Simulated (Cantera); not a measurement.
An isothermal, constant-pressure homogeneous reactor starts with C2H4 : O2 : N2 = 0.0032 : 0.0075 : 1 (molar parts), at 1000 K and 1.00 bar.

Cantera simulation using GRI-Mech 3.0 (53 species, 325 reactions); the numbers are that mechanism's predictions, not measurements. GRI-Mech 3.0 was tuned for natural gas; its chemistry of ethylene as a main component is partial and can be far from experiment.

x: mole fraction; the columns are a selection and need not sum to one.

```csv
t (s),x C2H4,x O2,x C2H2,x HCN,x O,x C2H6,x OH
0.000200,0.00317,0.00742,7.47e-12,<1e-12,<1e-12,<1e-12,<1e-12
0.000537,0.00317,0.00742,2.00e-11,<1e-12,<1e-12,<1e-12,<1e-12
0.00144,0.00317,0.00742,5.38e-11,<1e-12,<1e-12,<1e-12,<1e-12
0.00386,0.00317,0.00742,1.44e-10,<1e-12,<1e-12,<1e-12,<1e-12
0.0104,0.00317,0.00742,3.87e-10,<1e-12,<1e-12,<1e-12,<1e-12
0.0278,0.00317,0.00742,?,<1e-12,<1e-12,<1e-12,<1e-12
0.0746,0.00317,0.00742,?,<1e-12,<1e-12,<1e-12,<1e-12
0.200,0.00317,0.00742,?,<1e-12,<1e-12,<1e-12,<1e-12
0.537,0.00317,0.00742,2.04e-8,<1e-12,<1e-12,2.05e-12,2.05e-12
1.44,5.59e-7,0.000774,2.09e-8,3.95e-10,4.24e-7,4.24e-7,2.10e-7
3.86,1.56e-7,3.17e-5,?,1.17e-9,2.30e-9,3.37e-8,3.19e-9
10.4,1.82e-7,1.24e-5,?,1.16e-9,3.12e-10,1.83e-8,9.72e-10
27.8,1.60e-7,4.46e-6,?,1.16e-9,4.10e-11,7.91e-9,3.40e-10
74.6,1.34e-7,1.48e-6,?,1.16e-9,4.76e-12,2.99e-9,1.19e-10
200,1.20e-7,4.76e-7,?,1.16e-9,<1e-12,1.15e-9,4.12e-11
```

Q: Fill in the missing entries.

A: 
- 0.0278, x C2H2: 1.04e-9
- 0.0746, x C2H2: 2.78e-9
- 0.200, x C2H2: 7.47e-9
- 3.86, x C2H2: 4.03e-8
- 10.4, x C2H2: 1.09e-7
- 27.8, x C2H2: 1.77e-7
- 74.6, x C2H2: 2.22e-7
- 200, x C2H2: 2.42e-7
